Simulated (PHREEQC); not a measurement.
A solution holds 2.6 mmol/kgw CaSO4, 0.66 mmol/kgw NaHCO3 and 0.18 mmol/kgw H4SiO4, at 23 °C. Closed to the air; pH follows from the charge balance.

Computed with PHREEQC (ion-association model, wateq4f.dat).

**Question.** Give the saturation index SI = log(IAP/K) of SiO2(a) (SiO2), Nahcolite (NaHCO3), before anything precipitates. Which could form?

**Answer.** SiO2(a) -1.02; Nahcolite -5.91. All of them are undersaturated. (pH 7.99.)

A positive SI says that a solid can form, not how fast.
